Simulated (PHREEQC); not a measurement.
0.087 g of hydrous ferric oxide (600 m²/g; 0.2 weak and 0.005 strong sites per Fe, Dzombak-Morel constants, diffuse double layer) in 1 kg of water with 0.05 mol/kgw of an inert sodium salt and 0.00013 mol NaAsO2, at 25 °C; the pH is set by adding NaOH or the inert anion's acid. The system is closed to oxygen. CO2 from the air is kept out. Precipitation was switched off in this run.

The numbers come from PHREEQC with the ion-association model, wateq4f.dat.

| pH | As sorbed (%) | surface charge σ (C/m²) | surface potential ψ (mV) |
|---|---|---|---|
| 4 | 70.8 | 0.182 | 135 |
| 4.38 | 78.3 | 0.155 | 127 |
| 4.75 | 83.6 | 0.131 | 119 |
| 5.12 | 87.2 | 0.108 | 109 |
| 5.5 | 89.7 | 0.087 | 98 |
| 5.88 | 91.3 | 0.068 | 86 |
| 6.25 | 92.2 | 0.052 | 74 |
| 6.62 | 92.8 | 0.039 | 61 |
| 7 | 93.2 | 0.027 | 46 |
| 7.38 | 93.4 | 0.017 | 31 |
| 7.75 | 93.4 | 0.008 | 15 |
| 8.12 | 93.0 | 0.000 | 0 |
| 8.5 | 92.2 | -0.009 | -17 |
| 8.88 | 90.2 | -0.018 | -33 |
| 9.25 | 86.0 | -0.029 | -49 |
| 9.62 | 78.3 | -0.042 | -65 |
| 10 | 65.7 | -0.062 | -82 |
